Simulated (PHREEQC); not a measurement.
Part of a PHREEQC output (ion-association model, wateq4f.dat) (species under 1e-09 mol/kgw left out):

```
Initial solution 1.

-----------------------------Solution composition------------------------------

	Elements           Molality       Moles

	Cs                3.900e-03   3.900e-03
	F                 9.100e-03   9.100e-03

----------------------------Description of solution----------------------------

                                       pH  =   3.168      Charge balance
                                       pe  =   4.000
                        Activity of water  =   1.000
                 Ionic strength (mol/kgw)  =   4.626e-03
                       Mass of water (kg)  =   1.000e+00
                 Total alkalinity (eq/kg)  =  -5.200e-03
                       Temperature (°C)  =  25.00
                  Electrical balance (eq)  =  -1.008e-14
 Percent error, 100*(Cat-|An|)/(Cat+|An|)  =  -0.00
                               Iterations  =   7
                                  Total H  = 1.110176e+02
                                  Total O  = 5.550622e+01

----------------------------Distribution of species----------------------------

                                               Log       Log       Log    mole V
   Species          Molality    Activity  Molality  Activity     Gamma  cm³/mol

   H+              7.262e-04   6.795e-04    -3.139    -3.168    -0.029      0.00
   H2O             5.551e+01   9.998e-01     1.744    -0.000     0.000     18.07
Cs            3.900e-03
   Cs+             3.900e-03   3.625e-03    -2.409    -2.441    -0.032     (0)
F             9.100e-03
   F-              4.551e-03   4.226e-03    -2.342    -2.374    -0.032     (0)
   HF              4.302e-03   4.307e-03    -2.366    -2.366     0.000     (0)
   HF2-            7.520e-05   6.983e-05    -4.124    -4.156    -0.032     (0)
   H2F2            4.828e-05   4.833e-05    -4.316    -4.316     0.000     (0)

------------------------------Saturation indices-------------------------------

  Phase               SI** log IAP   log K(298 K,   1 atm)

  H2(g)           -14.34    -17.49   -3.15  H2
  H2O(g)           -1.51     -0.00    1.51  H2O
  O2(g)           -54.52    -57.41   -2.89  O2

**For a gas, SI = log10(fugacity). Fugacity = pressure * phi / 1 atm.
  For ideal gases, phi = 1.
```

Q: What share of the F does its main species hold, and what mean charge does dissolved F carry?

A: F- holds 50 % of the F; over all its species the charge per F is -0.51.

Precipitation was switched off in this run. Rows of some solids may be left out of the saturation table. The pe isn't typed and stays at its default of 4, so the indices of metals, sulfur and redox gases mean little.
